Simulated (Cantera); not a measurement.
Source: NASA polynomial tables (part measured, part estimated), evaluated in Cantera. Values are per mole of reaction as written; species without (g) are pure solids or liquids, kept so even where they would boil at 1 bar.

3 Sr + O₃(g) + 3 H₂O(g) = 3 Sr(OH)₂

| T (K) | ΔH° (kJ) | ΔS° (J/K) | ΔG° (kJ) | log10 K | condensed phases |
|---|---|---|---|---|---|
| 300 | -2323.0 | -679.3 | -2119.2 | 368.99 | Sr(s), Sr(OH)₂(s) |
| 700 | (withheld) | (withheld) | (withheld) | (withheld) | Sr(s), Sr(OH)₂(s) |
| 850 | (withheld) | (withheld) | (withheld) | (withheld) | Sr(s), Sr(OH)₂(l) |
| 1000 | -2178.9 | -485.9 | -1693.0 | 88.43 | Sr(s), Sr(OH)₂(l) |
| 1150 | -2175.2 | -483.1 | -1619.6 | 73.56 | Sr(l), Sr(OH)₂(l) |
| 1300 | -2149.2 | -461.8 | -1548.8 | 62.23 | Sr(l), Sr(OH)₂(l) |
| 1450 | -2124.1 | -443.6 | -1480.9 | 53.35 | Sr(l), Sr(OH)₂(l) |
| 1600 | -2100.0 | -427.8 | -1415.6 | 46.21 | Sr(l), Sr(OH)₂(l) |
| 1750 | -2077.0 | -414.0 | -1352.5 | 40.37 | Sr(l), Sr(OH)₂(l) |
| 1900 | -2055.0 | -402.0 | -1291.3 | 35.50 | Sr(l), Sr(OH)₂(l) |
| 2050 | -2034.1 | -391.3 | -1231.8 | 31.39 | Sr(l), Sr(OH)₂(l) |
| 2200 | -2014.1 | -382.0 | -1173.8 | 27.87 | Sr(l), Sr(OH)₂(l) |

Question: Complete the blanks.

Answer: 
- 700, ΔH° (kJ): -2296.4
- 700, ΔS° (J/K): -630.3
- 700, ΔG° (kJ): -1855.2
- 700, log10 K: 138.44
- 850, ΔH° (kJ): -2209.8
- 850, ΔS° (J/K): -519.5
- 850, ΔG° (kJ): -1768.3
- 850, log10 K: 108.66
